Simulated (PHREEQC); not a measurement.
A made-up water analysis in mmol/kgw, 40 °C, pH 8.5, pe -2: Na 3.82; K 0.95; Ca 0.126; Mg 0.707; Cl 4.21; S(6) 0.473; Alkalinity (meq/kgw) 1.27; Ba 0.00221.

Valence states are taken as typed.

Equilibrium calculation in PHREEQC: ion-association model, phreeqc.dat.

No solid was allowed to form.

### Question
Estimate the specific conductance, charge-balance error.

### Answer
specific conductance 995 µS/cm; charge-balance error 0.1 %.

### Question
In which forms is Mg present?

### Answer
Mg+2 91 %, MgSO4 6.2 %, MgCO3 1.5 %, MgHCO3+ 0.9 % of the Mg.

Examples of supersaturated solids here: Barite. Others may be too. Species that the database lacks are ignored. Constants without temperature data keep their 25 °C values here.
